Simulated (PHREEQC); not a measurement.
0.96 mol of Pyrite (FeS2) reacts with 1 kg of water holding 3.6 mmol/kgw NaHCO3 at 25 °C by the database's rate law, with log area 0.2 (m² per mol), exponents 0.67, 0.5 (O2) and -0.11 (H+). Oxygen alone is held at its pressure in air (log pO2 = -0.68). No CO2 enters from the air. Nothing may precipitate in this run.

The numbers come from PHREEQC with the ion-association model, phreeqc.dat.

```tsv
time (s)	pH	dissolved Fe (mol/kgw)	dissolved S (mol/kgw)
100	8.26	1.29e-7	2.59e-7
158	8.26	2.04e-7	4.08e-7
251	8.26	3.24e-7	6.49e-7
398	8.25	5.14e-7	1.03e-6
631	8.24	8.14e-7	1.63e-6
1000	8.23	1.29e-6	2.58e-6
1580	8.22	2.03e-6	4.06e-6
3980	8.15	5.08e-6	1.02e-5
6310	8.09	7.98e-6	1.60e-5
10000	8.01	1.25e-5	2.50e-5
15800	7.89	1.94e-5	3.89e-5
25100	7.75	3.02e-5	6.04e-5
39800	7.58	4.65e-5	9.30e-5
63100	7.41	7.13e-5	0.000143
100000	7.22	0.000109	0.000218
```

Along this series the solution becomes supersaturated in solids that the run did not let form, among them Fe(OH)3(a).
